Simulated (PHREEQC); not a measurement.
2.2 mol of Quartz (SiO2) reacts with 1 kg of water holding 4 mmol/kgw CO2 at 80 °C by the database's rate law, with 0.45 m² per mol, salt factor 1. Oxygen is held at 0.21 atm. CO2 is held at log p = -1.5 (atm). Nothing may precipitate in this run.

Base run: PHREEQC, ion-association model, phreeqc.dat. Each further column changes one thing. The table gives dissolved Si (mol/kgw).

```json
[
 {"time (s)": "250000", "base": "1.43e-6", "surface area ten times larger": "1.41e-5", "temperature from 80 to 95 °C": "4.98e-6"},
 {"time (s)": "500000", "base": "2.86e-6", "surface area ten times larger": "(withheld)", "temperature from 80 to 95 °C": "9.93e-6"},
 {"time (s)": "750000", "base": "4.29e-6", "surface area ten times larger": "(withheld)", "temperature from 80 to 95 °C": "1.48e-5"},
 {"time (s)": "1000000", "base": "5.71e-6", "surface area ten times larger": "5.42e-5", "temperature from 80 to 95 °C": "1.97e-5"},
 {"time (s)": "1500000", "base": "8.53e-6", "surface area ten times larger": "7.91e-5", "temperature from 80 to 95 °C": "2.94e-5"},
 {"time (s)": "1750000", "base": "9.94e-6", "surface area ten times larger": "9.11e-5", "temperature from 80 to 95 °C": "3.42e-5"},
 {"time (s)": "2000000", "base": "1.13e-5", "surface area ten times larger": "0.000103", "temperature from 80 to 95 °C": "3.89e-5"},
 {"time (s)": "2250000", "base": "1.27e-5", "surface area ten times larger": "0.000114", "temperature from 80 to 95 °C": "4.36e-5"},
 {"time (s)": "2500000", "base": "1.41e-5", "surface area ten times larger": "(withheld)", "temperature from 80 to 95 °C": "4.83e-5"},
 {"time (s)": "2750000", "base": "1.55e-5", "surface area ten times larger": "(withheld)", "temperature from 80 to 95 °C": "5.29e-5"},
 {"time (s)": "3250000", "base": "1.83e-5", "surface area ten times larger": "(withheld)", "temperature from 80 to 95 °C": "6.21e-5"},
 {"time (s)": "3500000", "base": "1.97e-5", "surface area ten times larger": "0.000166", "temperature from 80 to 95 °C": "6.67e-5"},
 {"time (s)": "3750000", "base": "2.11e-5", "surface area ten times larger": "0.000175", "temperature from 80 to 95 °C": "7.12e-5"},
 {"time (s)": "4000000", "base": "2.24e-5", "surface area ten times larger": "0.000184", "temperature from 80 to 95 °C": "7.57e-5"}
]
```

What belongs in the gaps?


- 500000, surface area ten times larger: 2.79e-5
- 750000, surface area ten times larger: 4.13e-5
- 2500000, surface area ten times larger: 0.000125
- 2750000, surface area ten times larger: 0.000136
- 3250000, surface area ten times larger: 0.000156

Constants without temperature data keep their 25 °C values here.
